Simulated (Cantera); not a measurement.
Cantera run, input and output.

```python
import numpy as np
import cantera as ct

gas = ct.Solution("gri30.yaml")
gas.TPX = 1025, 1000000, {'C2H6': 0.018, 'O2': 0.0022, 'N2': 1}
reactor = ct.IdealGasConstPressureReactor(gas, energy="off", clone=False)
net = ct.ReactorNet([reactor])
net.rtol, net.atol = 1e-08, 1e-18
show = ['C2H6', 'O2', 'NO', 'H2O2', 'CH4', 'C2H2', 'CH2CO']
times = np.geomspace(0.0002, 70, 14)

steps = ct.SolutionArray(gas, extra=["t"])
rows = []
print(f"{'t/s':>10s}{'T/K':>9s}{'P/Pa':>11s}" + "".join(f"{s:>11s}" for s in show))
for t in times:
    while net.time < t:
        t_next = net.step()
        steps.append(gas.state, t=t_next)
    rows.append([np.interp(t, steps.t, y) for y in (steps.T, steps.P, *steps(*show).X.T)])
    print(f"{t:10.3e}{rows[-1][0]:9.1f}{rows[-1][1]:11.4g}" + "".join(f"{x:11.3e}" for x in rows[-1][2:]))
rate = np.gradient(steps.T, steps.t)
print("integrator steps:", len(steps.t))
if steps.T.max() > steps.T[0] + 200:
    print(f"time of steepest temperature rise: {steps.t[rate.argmax()]:.4e} s")
gas.TPX = 1025, 1000000, {'C2H6': 0.018, 'O2': 0.0022, 'N2': 1}
gas.equilibrate("TP")
print(f"equilibrium (TP): T = {gas.T:.1f} K  " + "  ".join(f"{s} {gas[s].X[0]:.3e}" for s in show))
```

Result:

```
       t/s      T/K       P/Pa       C2H6         O2         NO       H2O2        CH4       C2H2      CH2CO
 2.000e-04   1025.0      1e+06  1.764e-02  2.156e-03  3.095e-23  1.191e-12  1.630e-08  2.933e-16  2.434e-15
 5.339e-04   1025.0      1e+06  1.764e-02  2.156e-03  1.895e-22  6.432e-11  5.745e-08  4.575e-15  4.073e-14
 1.425e-03   1025.0      1e+06  1.764e-02  2.156e-03  1.168e-21  1.446e-09  1.663e-07  4.433e-14  4.006e-13
 3.806e-03   1025.0      1e+06  1.764e-02  2.156e-03  1.690e-20  1.771e-08  4.398e-07  4.067e-13  3.762e-12
 1.016e-02   1025.0      1e+06  1.764e-02  2.155e-03  4.092e-19  1.270e-07  1.084e-06  6.575e-12  6.639e-11
 2.712e-02   1025.0      1e+06  1.760e-02  2.144e-03  7.162e-18  6.488e-07  2.481e-06  3.416e-10  3.795e-09
 7.242e-02   1025.0      1e+06  1.719e-02  2.033e-03  1.394e-16  3.161e-06  5.446e-06  3.837e-08  4.363e-07
 1.933e-01   1025.0      1e+06  8.870e-03  4.261e-05  2.855e-13  2.325e-07  3.011e-04  4.207e-05  1.120e-04
 5.161e-01   1025.0      1e+06  6.584e-03  1.233e-06  7.066e-13  1.061e-09  4.810e-04  1.006e-04  7.375e-05
 1.378e+00   1025.0      1e+06  4.605e-03  9.170e-09  9.878e-13  5.226e-12  6.572e-04  1.749e-04  3.192e-05
 3.679e+00   1025.0      1e+06  3.119e-03  2.866e-13  1.446e-12  1.392e-16  9.095e-04  2.780e-04  5.058e-06
 9.821e+00   1025.0      1e+06  2.671e-03  7.190e-18  1.857e-12  2.353e-19  1.347e-03  3.695e-04  7.459e-08
 2.622e+01   1025.0      1e+06  2.438e-03  3.260e-18  1.271e-12  2.155e-19  2.321e-03  4.108e-04  2.579e-09
 7.000e+01   1025.0      1e+06  2.008e-03  4.382e-19  2.073e-13  1.830e-19  4.256e-03  4.542e-04  3.308e-09
integrator steps: 2337
equilibrium (TP): T = 1025.0 K  C2H6 5.560e-05  O2 6.179e-33  NO 7.810e-21  H2O2 2.529e-33  CH4 2.219e-02  C2H2 2.847e-04  CH2CO 3.591e-09
```

Model: GRI-Mech 3.0 (53 species, 325 reactions), integrated in Cantera. GRI-Mech 3.0 stops at C3 and has no aromatics, soot or wall deposition, so with more carbon than oxygen in the feed, carbon stays in small species such as C2H2 where larger ones or solid carbon would form.
